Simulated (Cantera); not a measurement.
Charge: 1 mol C2H6, 0.58 mol O2, 4.5 mol N2, equilibrated at 133 Pa.

Equilibrium computed with Cantera from the NASA thermochemical tables; the gas is ideal and each condensed phase is pure. Candidate condensed phases: C, C6H6, C7H8, C8H18, H2O; 136 gas species. The numbers say what is thermodynamically allowed, not how fast it happens.

x: gas mole fraction; n: condensed amount in mol.

| T (°C) | x N2 | x H2 | x H | x CO | x H2O | x CO2 | x HCN | x CH4 | n C(graphite) |
|---|---|---|---|---|---|---|---|---|---|
| 327 | 0.578 | 0.302 | <1e-12 | 0.00729 | 0.0599 | 0.0409 | 4.73e-11 | 0.0115 | [?] |
| 527 | 0.522 | 0.346 | 4.67e-11 | 0.129 | 0.00139 | 0.00218 | 3.98e-8 | 0.000214 | 0.869 |
| 727 | 0.520 | 0.346 | 3.66e-8 | 0.134 | 2.44e-5 | 1.36e-5 | 2.20e-6 | 1.53e-5 | 0.840 |
| 927 | 0.520 | 0.346 | 3.18e-6 | 0.134 | 1.61e-6 | 4.52e-7 | 3.16e-5 | 2.53e-6 | 0.840 |
| 1127 | 0.520 | 0.346 | 7.84e-5 | 0.134 | 2.30e-7 | 4.10e-8 | 0.000210 | 6.90e-7 | 0.838 |
| 1327 | 0.519 | 0.345 | 0.000875 | 0.134 | 5.39e-8 | 6.95e-9 | 0.000867 | 2.60e-7 | 0.832 |
| 1527 | 0.517 | 0.341 | 0.00573 | 0.134 | 1.73e-8 | 1.78e-9 | 0.00258 | 1.19e-7 | 0.816 |
| 1727 | 0.510 | 0.326 | 0.0254 | 0.132 | 6.73e-9 | 5.96e-10 | 0.00601 | 6.01e-8 | 0.780 |
| 1927 | 0.492 | 0.284 | 0.0822 | 0.128 | 2.78e-9 | 2.37e-10 | 0.0113 | 2.83e-8 | [?] |
| 2127 | 0.459 | 0.203 | 0.196 | 0.121 | 1.03e-9 | 1.04e-10 | 0.0167 | 9.80e-9 | [?] |

**Question.** Complete the blanks.

**Answer.** 
- 327, n C(graphite): 1.54
- 1927, n C(graphite): 0.716
- 2127, n C(graphite): 0.624
